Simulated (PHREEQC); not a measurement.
# Spent oxide etchant

A solution holds 0.087 mol/kgw HF, 0.00025 mol/kgw H2SiF6, 0.26 mol/kgw H3BO3 and 0.16 mol/kgw HCl, at 61 °C. Closed to the air; pH follows from the charge balance.

The numbers come from PHREEQC with the ion-association model, wateq4f.dat.

Question: Give the saturation index SI = log(IAP/K) of Chalcedony (SiO2), SiO2(a) (SiO2), Quartz (SiO2), before anything precipitates. Which could form?

Answer: Chalcedony -0.40; SiO2(a) -1.13; Quartz -0.07. All of them are undersaturated. (pH 0.84.)

Away from 25 °C the constants follow the database's enthalpies or fits; those with neither stay at their 25 °C values. SiF6-2 is the database's only silicon fluoride. Real BF4- forms and hydrolyses slowly; the run takes it at equilibrium.
